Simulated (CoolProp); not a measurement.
A single-stage vapour-compression cycle with R1234ze(Z): evaporating at 329.15 K (dew point), condensing at 390.15 K (bubble point), superheat 5 K, subcooling 0 K, compressor efficiency 0.8, no pressure losses. Each further row changes one setting.

Computed with CoolProp (reference Helmholtz-energy equation of state, Akasaka 2019).

```tsv
case	cooling COP	pressure ratio	discharge temperature (K)	refrigerating effect (kJ/kg)	volumetric capacity (kJ/m³)
as stated	2.69	4.13	397.5	97.3	2130
evaporating temperature 334.15 K	3.08	___	___	___	2520
condensing temperature 385.15 K	3.13	___	___	106	2310
subcooling 5 K	2.93	4.13	397.5	106	2320
superheat 15 K	2.80	4.13	406.3	108	2240
compressor efficiency 0.7	2.35	4.13	401.1	97.3	2130
```

Question: What belongs in the gaps?

Answer: 
- evaporating temperature 334.15 K, pressure ratio: 3.60
- evaporating temperature 334.15 K, discharge temperature (K): 397.3
- evaporating temperature 334.15 K, refrigerating effect (kJ/kg): 101
- condensing temperature 385.15 K, pressure ratio: 3.74
- condensing temperature 385.15 K, discharge temperature (K): 392.3
